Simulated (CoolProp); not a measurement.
The fluid at 293.15 K and 0.117 MPa is compressed adiabatically to 0.844 MPa with isentropic efficiency 1. The same conditions are run with several fluids, on thermodynamics alone (safety and materials aside).

Values from CoolProp's reference Helmholtz-energy equation of state of each fluid (R1336mzz(E): Akasaka 2023; methane: Setzmann 1991; CHF3 (R23): Penoncello 2003; propylene: Lemmon 2013; R125: Lemmon 2005).

```csv
fluid,work (kJ/kg),final temperature (K),final phase,final density (kg/m³)
R1336mzz(E),27.6,?,"two-phase, vapour fraction 0.939",65.3
methane,?,448.2,gas,3.64
CHF3 (R23),79.4,?,gas,?
propylene,126,?,gas,12.1
R125,42.1,350.6,gas,?
```

Problem. What belongs in the gaps?

Solution. 
- R1336mzz(E), final temperature (K): 348.3
- methane, work (kJ/kg): 376
- CHF3 (R23), final temperature (K): 396.8
- CHF3 (R23), final density (kg/m³): 18.3
- propylene, final temperature (K): 375.1
- R125, final density (kg/m³): 37.6
